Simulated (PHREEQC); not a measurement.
Solution (20 °C): 190 mmol/kgw LiCl and 14 mmol/kgw MgSO4. Closed to the air; pH follows from the charge balance.

The numbers come from PHREEQC with the Pitzer model, pitzer.dat.

Question: Give the saturation index SI = log(IAP/K) of Kieserite (MgSO4:H2O), Brucite (Mg(OH)2), Hexahydrite (MgSO4:6H2O), Epsomite (MgSO4:7H2O), before anything precipitates. Which could form?

Answer: Kieserite -4.76; Brucite -5.75; Hexahydrite -3.41; Epsomite -3.08. All of them are undersaturated.
